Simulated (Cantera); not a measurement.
Charge: 1 mol CHF3, 0.039 mol F2, held at 1500 °C and 0.248 Torr.

Method: chemical equilibrium by Gibbs-energy minimisation in Cantera with the NASA 1993 tables (ideal gas, pure condensed phases). Candidate condensed phases: C, C6H6, C7H8, C8H18; 95 gas species. Gases not in the tables: C2F6 and larger saturated fluorocarbons. Equilibrium is a limit: real reactors are often held back by kinetics, nucleation or transport.

Base state: HF 0.630, CF4 0.299, CF2 0.0400, F 0.0297, CF3 0.00154, CF 3.87e-5 (mole fractions); condensed: C(graphite).

What changes in the equilibrium state with this change: 0.0081 mol HCl added?


```json
[
 {"species": "HF", "before": "0.630", "after": "0.629"},
 {"species": "CF4", "before": "0.299", "after": "0.295"},
 {"species": "CF2", "before": "0.0400", "after": "0.0397"},
 {"species": "Cl", "before": "0", "after": "0.00503"},
 {"species": "F", "before": "0.0297", "after": "0.0296"},
 {"species": "HCl", "before": "0", "after": "2.02e-5"},
 {"species": "CF3", "before": "0.00154", "after": "0.00152"},
 {"species": "CF", "before": "3.87e-5", "after": "3.85e-5"},
 {"species": "C(graphite), mol", "before": "0.460", "after": "0.462"}
]
```

What changes in the equilibrium state with this change: CHF3 replaced by CH2F2?


```json
[
 {"species": "HF", "before": "0.630", "after": "0.980"},
 {"species": "F", "before": "0.0297", "after": "0.0104"},
 {"species": "CF2", "before": "0.0400", "after": "0.00488"},
 {"species": "CF4", "before": "0.299", "after": "0.00446"},
 {"species": "CF3", "before": "0.00154", "after": "6.57e-5"},
 {"species": "CF", "before": "3.87e-5", "after": "1.35e-5"},
 {"species": "C(graphite), mol", "before": "0.460", "after": "0.981"}
]
```
